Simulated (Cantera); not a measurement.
Charge: 1 mol acetone, 0.039 mol O₂, 2.8 mol H₂, held at 1975 K and 940 Pa.

Cantera equilibrium calculation (NASA polynomials, part measured and part estimated; ideal gas, pure solids and liquids). Candidate condensed phases: C, C₆H₆, C₇H₈, C₈H₁₈, H₂O; 110 gas species. The feed counts by its element totals alone. The numbers say what is thermodynamically allowed, not how fast it happens.

Base state: H₂ 0.831, CO 0.156, H 0.0129, C₂H₂ (acetylene) 0.000540 (mole fractions); condensed: C(graphite).

Question: What changes in the equilibrium state with this change: temperature from 1975 K to 1025 K?

Answer: 
```tsv
species	before	after
H₂	0.831	0.843
CO	0.156	0.156
CH₄	2.95e-6	0.000491
H	0.0129	4.12e-8
C₂H₂ (acetylene)	0.000540	1.86e-9
CO₂	6.58e-9	7.91e-5
C(graphite), mol	1.91	1.92
```
